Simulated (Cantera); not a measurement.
Input (Python, Cantera) and output of one run.

```python
import numpy as np
import cantera as ct

gas_names = [...]  # 139 gases of nasa_gas.yaml made of C, Cu, H, N, O
cond_names = """
    C(gr) C6H6(L) C7H8(L) C8H18(L),n-octa Cu(cr) Cu(L) CuO(s) CuO2H2(s) Cu2O(s) Cu2O(L) H2O(s) H2O(L)
""".split()


# ... load() reads the species with a 1 bar reference pressure and builds the phases ...
atoms = {
    'Cu': {'Cu': 1},
    'NH3': {'N': 1, 'H': 3},
    'CO': {'C': 1, 'O': 1},
}
top_T = {'C(gr)': 4500, 'CuO(s)': 1390}  # K; cautious upper limits of use, not melting points


# ... equilibrate(T, P, feed) seeds the gas with the atoms and calls Mixture.equilibrate('TP', solver="vcs", rtol=1e-11, max_steps=5000) ...
results = []
feed = {'Cu': 1, 'NH3': 0.38, 'CO': 1.5}  # mol
T = 2073  # K
P = 10000  # Pa
mix = equilibrate(T, P, feed)
results.append((T, P, feed, dict(zip(mix.species_names, mix.species_moles))))
print(gas.report(threshold=1e-05))
for i in range(1, mix.n_phases):
    print(f"{mix.phase(i).name:16s} {mix.phase_moles(i):12.5e} mol")
```

Result:

```
       temperature   2073 K
          pressure   10000 Pa
           density   0.014472 kg/m^3
  mean mol. weight   24.944 kg/kmol
   phase of matter   gas

                          1 kg             1 kmol
                     ---------------   ---------------
          enthalpy        7.3729e+05        1.8391e+07  J
   internal energy             46307        1.1551e+06  J
           entropy             10690        2.6664e+05  J/K
    Gibbs function       -2.1423e+07       -5.3436e+08  J
 heat capacity c_p            1389.6             34663  J/K
 heat capacity c_v            1056.3             26348  J/K

                      mass frac. Y      mole frac. X     chem. pot. / RT
                     ---------------   ---------------   ---------------
                CO           0.68173           0.60711            -37.04
               CO2        4.5266e-05        2.5657e-05           -67.598
                Cu           0.21092          0.082791           -7.9244
               Cu2         0.0022135        0.00043444           -15.849
                 H        0.00016071          0.003977           -11.687
               HCN        7.3381e-05        6.7728e-05           -34.134
                H2          0.018481           0.22867           -23.373
               H2O        3.3824e-05        4.6833e-05           -53.931
                N2          0.086339          0.076877            -31.93
     [ +130 minor]        5.2222e-06        4.9041e-06

C(gr)             0.00000e+00 mol
Cu(L)             7.93331e-01 mol
Cu2O(L)           0.00000e+00 mol
```

Method: chemical equilibrium by Gibbs-energy minimisation in Cantera with the NASA 1993 tables (ideal gas, pure condensed phases).
